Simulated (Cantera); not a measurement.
Cantera with NASA thermochemical tables; ideal gases at 1 bar, condensed phases pure. Values are per mole of reaction as written; species without (g) are pure solids or liquids, kept so even where they would boil at 1 bar.

Q: Between 1198 and 1873 K, where is each reaction favourable under standard conditions?
- NO(g) + CrO3(g) = 2 O2(g) + CrN

A: 
- NO(g) + CrO3(g) = 2 O2(g) + CrN: ΔG° is 109 kJ at 1198 K and 115 kJ at 1873 K; it stays positive (K < 1). ΔH° is 104 kJ and ΔS° -6 J/K at 1873 K.
